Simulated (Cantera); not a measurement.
Input: 1 mol c-C4F8, 0.019 mol Si, at 2423 K and 39.0 mbar.

Equilibrium computed with Cantera from the NASA thermochemical tables; the gas is ideal and each condensed phase is pure. Candidate condensed phases: C, Si, SiC; 23 gas species. The feed counts by its element totals alone. The tables' values for C2F4 are old estimates; treat these amounts as uncertain. Gases not in the tables: C2F6 and larger saturated fluorocarbons. Kinetics and transport are ignored.

Base state: CF2 0.482, F 0.250, CF4 0.233, CF3 0.0230, CF 0.00639, SiF4 0.00532, C2F2 3.57e-5, C2F4 2.53e-5 (mole fractions); condensed: C(graphite).

Problem. What changes in the equilibrium state with this change: temperature from 2423 K to 2898.15 K?

Solution. 
```csv
species,before,after
F,0.250,0.720
CF2,0.482,0.205
CF,0.00639,0.0668
CF4,0.233,0.000521
CF3,0.0230,0.00144
SiF4,0.00532,0.00265
C5,7.79e-9,3.45e-5
C2,3.36e-7,0.000258
C3,3.70e-6,0.00260
C,1.43e-6,0.000476
"C(graphite), mol",1.34,2.14
```
The tables' values for SiF3 are old estimates; treat these amounts as uncertain.

Problem. What changes in the equilibrium state with this change: c-C4F8 replaced by CCl4?

Solution. 
| species | before | after |
|---|---|---|
| Cl | 0 | 0.990 |
| Cl2 | 0 | 0.00483 |
| SiCl2 | 0 | 0.00387 |
| CF2 | 0.482 | 0 |
| F | 0.250 | 0 |
| CF4 | 0.233 | 0 |
| CF3 | 0.0230 | 0 |
| CF | 0.00639 | 0 |
| SiF4 | 0.00532 | 0 |
| SiCl3 | 0 | 0.000806 |
| C(graphite), mol | 1.34 | 1.000 |
The tables' values for SiCl3, SiCl are old estimates; treat these amounts as uncertain.

Problem. What changes in the equilibrium state with this change: Si from 0.019 to 0.95 mol?

Solution. 
```csv
species,before,after
CF2,0.482,0.340
SiF4,0.00532,0.315
F,0.250,0.210
CF4,0.233,0.116
CF3,0.0230,0.0136
SiF3,9.86e-6,0.000696
C2F4,2.53e-5,1.26e-5
C2F2,3.57e-5,2.52e-5
CF,0.00639,0.00536
"C(graphite), mol",1.34,2.57
```
The tables' values for SiF3, C2F4 are old estimates; treat these amounts as uncertain.
